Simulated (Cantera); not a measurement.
Cantera run:

```python
import numpy as np
import cantera as ct

gas_names = """
    Fe FeO Fe(OH)2 H HO2 H2 H2O H2O2 H2S H2SO4 O OH O2 O3 S SH SO SO2 SO3 S2 S2O S8
""".split()
cond_names = """
    Fe(a) Fe(c) Fe(d) Fe(L) FeO(s) FeO(L) Fe(OH)2(s) Fe(OH)3(s) FeS(a) FeS(b) FeS(c) FeS(L) FeSO4(s)
    FeS2(s) Fe2O3(s) Fe2S3O12(s) Fe3O4(s) H2O(s) H2O(L) H2SO4(L) S(cr1) S(cr2) S(L)
""".split()


# ... load() reads the species with a 1 bar reference pressure and builds the phases ...
atoms = {
    'FeS2': {'Fe': 1, 'S': 2},
    'H2S': {'H': 2, 'S': 1},
    'H2O': {'H': 2, 'O': 1},
}
top_T = {'FeSO4(s)': 950, 'FeS2(s)': 1010, 'Fe2O3(s)': 1830, 'Fe2S3O12(s)': 1100, 'Fe3O4(s)': 1870}  # K; cautious upper limits of use, not melting points


# ... equilibrate(T, P, feed) seeds the gas with the atoms and calls Mixture.equilibrate('TP', solver="vcs", rtol=1e-11, max_steps=5000) ...
results = []
feed = {'FeS2': 1, 'H2S': 2.2, 'H2O': 2.9}  # mol
for P in [1000, 3500, 13000, 45000, 160000, 560000, 2000000]:
    for T in [900, 975, 1050, 1125, 1200, 1275, 1350, 1425, 1500]:
        mix = equilibrate(T, P, feed)
        results.append((T, P, feed, dict(zip(mix.species_names, mix.species_moles))))

for T, P, feed, n in results:
    print(f"{T:7g} {P:10.4g}  " + (" + ".join(c for c in cond_names if n.get(c, 0) > 1e-12) or "gas only"))
```

Output:

```
    900       1000  FeS(c)
    975       1000  FeS(c)
   1050       1000  FeS(c)
   1125       1000  FeS(c)
   1200       1000  FeS(c)
   1275       1000  FeS(c)
   1350       1000  FeS(c)
   1425       1000  FeS(c)
   1500       1000  FeS(L)
    900       3500  FeS(c)
    975       3500  FeS(c)
   1050       3500  FeS(c)
   1125       3500  FeS(c)
   1200       3500  FeS(c)
   1275       3500  FeS(c)
   1350       3500  FeS(c)
   1425       3500  FeS(c)
   1500       3500  FeS(L)
    900    1.3e+04  FeS(c)
    975    1.3e+04  FeS(c)
   1050    1.3e+04  FeS(c)
   1125    1.3e+04  FeS(c)
   1200    1.3e+04  FeS(c)
   1275    1.3e+04  FeS(c)
   1350    1.3e+04  FeS(c)
   1425    1.3e+04  FeS(c)
   1500    1.3e+04  FeS(L)
    900    4.5e+04  FeS(c) + FeS2(s)
    975    4.5e+04  FeS(c)
   1050    4.5e+04  FeS(c)
   1125    4.5e+04  FeS(c)
   1200    4.5e+04  FeS(c)
   1275    4.5e+04  FeS(c)
   1350    4.5e+04  FeS(c)
   1425    4.5e+04  FeS(c)
   1500    4.5e+04  FeS(L)
    900    1.6e+05  FeS(c) + FeS2(s)
    975    1.6e+05  FeS(c)
   1050    1.6e+05  FeS(c)
   1125    1.6e+05  FeS(c)
   1200    1.6e+05  FeS(c)
   1275    1.6e+05  FeS(c)
   1350    1.6e+05  FeS(c)
   1425    1.6e+05  FeS(c)
   1500    1.6e+05  FeS(L)
    900    5.6e+05  FeS2(s)
    975    5.6e+05  FeS(c) + FeS2(s)
   1050    5.6e+05  FeS(c)
   1125    5.6e+05  FeS(c)
   1200    5.6e+05  FeS(c)
   1275    5.6e+05  FeS(c)
   1350    5.6e+05  FeS(c)
   1425    5.6e+05  FeS(c)
   1500    5.6e+05  FeS(L)
    900      2e+06  FeS2(s)
    975      2e+06  FeS(c) + FeS2(s)
   1050      2e+06  FeS(c)
   1125      2e+06  FeS(c)
   1200      2e+06  FeS(c)
   1275      2e+06  FeS(c)
   1350      2e+06  FeS(c)
   1425      2e+06  FeS(c)
   1500      2e+06  FeS(L)
```

These are equilibrium values from Cantera (NASA tables, ideal gas, pure condensed phases), not measurements of a reactor. FeS: taken at fixed stoichiometry.
